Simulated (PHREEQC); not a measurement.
PHREEQC input (ion-association model, phreeqc.dat):

```
SOLUTION 1
  temp 25
  units mol/kgw
  pH 7 charge
  Cl 0.00076
  Ca 0.00038
  F 8.5e-05
  Na 8.5e-05
  Si 3.1e-06
END
```

Output (species under 1e-12 mol/kgw left out):

```
Initial solution 1.

-----------------------------Solution composition------------------------------

	Elements           Molality       Moles

	Ca                3.800e-04   3.800e-04
	Cl                7.600e-04   7.600e-04
	F                 8.500e-05   8.500e-05
	Na                8.500e-05   8.500e-05
	Si                3.100e-06   3.100e-06

----------------------------Description of solution----------------------------

                                       pH  =   7.010      Charge balance
                                       pe  =   4.000
    Specific Conductance (µS/cm,  25°C)  = 108
                        Density (g/cm³)  =   0.99708
                               Volume (L)  =   1.00297
                        Activity of water  =   1.000
                 Ionic strength (mol/kgw)  =   1.225e-03
                       Mass of water (kg)  =   1.000e+00
                 Total alkalinity (eq/kg)  =  -3.812e-21
                       Temperature (°C)  =  25.00
                  Electrical balance (eq)  =   3.427e-19
 Percent error, 100*(Cat-|An|)/(Cat+|An|)  =   0.00
                               Iterations  =   4
                                  Total H  = 1.110124e+02
                                  Total O  = 5.550623e+01

----------------------------Distribution of species----------------------------

                                               Log       Log       Log    mole V
   Species          Molality    Activity  Molality  Activity     Gamma  cm³/mol

   OH-             1.079e-07   1.037e-07    -6.967    -6.984    -0.017     -4.10
   H+              1.013e-07   9.763e-08    -6.994    -7.010    -0.016      0.00
   H2O             5.551e+01   1.000e+00     1.744    -0.000     0.000     18.07
Ca            3.800e-04
   Ca+2            3.800e-04   3.254e-04    -3.420    -3.488    -0.067    -18.13
   CaOH+           5.754e-10   5.532e-10    -9.240    -9.257    -0.017     (0)
Cl            7.600e-04
   Cl-             7.600e-04   7.306e-04    -3.119    -3.136    -0.017     18.08
F             8.500e-05
   F-              8.498e-05   8.169e-05    -4.071    -4.088    -0.017     -1.31
   HF              1.196e-08   1.196e-08    -7.922    -7.922     0.000     12.50
   NaF             3.842e-09   3.843e-09    -8.415    -8.415     0.000      7.26
   HF2-            3.899e-12   3.749e-12   -11.409   -11.426    -0.017     22.06
Na            8.500e-05
   Na+             8.500e-05   8.174e-05    -4.071    -4.088    -0.017     -1.47
   NaF             3.842e-09   3.843e-09    -8.415    -8.415     0.000      7.26
Si            3.100e-06
   H4SiO4          3.095e-06   3.096e-06    -5.509    -5.509     0.000     52.08
   H3SiO4-         4.863e-09   4.676e-09    -8.313    -8.330    -0.017     27.98

------------------------------Saturation indices-------------------------------

  Phase               SI** log IAP   log K(298 K,   1 atm)

  Chalcedony       -1.96     -5.51   -3.55  SiO2
  Fluorite         -1.06    -11.66  -10.60  CaF2
  H2(g)           -22.07    -25.17   -3.10  H2
  H2O(g)           -1.50     -0.00    1.50  H2O
  Halite           -8.79     -7.22    1.57  NaCl
  O2(g)           -39.15    -42.04   -2.89  O2
  Quartz           -1.53     -5.51   -3.98  SiO2
  SiO2(a)          -2.80     -5.51   -2.71  SiO2

**For a gas, SI = log10(fugacity). Fugacity = pressure * phi / 1 atm.
  For ideal gases, phi = 1.
```

This is a speciation only: nothing precipitates in the calculation. SiF6-2 is the database's only silicon fluoride. Rows of some solids may be left out of the saturation table. The pe isn't typed and stays at its default of 4, so the indices of metals, sulfur and redox gases mean little.
